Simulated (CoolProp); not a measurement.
The fluid at 298.15 K and 0.714 MPa is throttled through a valve to 0.25 MPa with no heat exchange. The same conditions are run with several fluids, on thermodynamics alone (safety and materials aside).

Values from CoolProp's reference Helmholtz-energy equation of state of each fluid (ammonia: Gao 2020; R125: Lemmon 2005; R1132(E): Akasaka 2024; ethylene: Smukala 2000; R1123: Akasaka 2020).

Problem. Rank ammonia, R125, R1132(E), ethylene, R1123 by temperature change (K), highest first.

Solution. ethylene (-4.9), R1123 (-6.6), R125 (-7.2), R1132(E) (-8.0), ammonia (-13.7)

```csv
fluid,final density (kg/m³)
ammonia,1.86
R125,12.9
R1132(E),6.86
ethylene,2.92
R1123,8.72
```
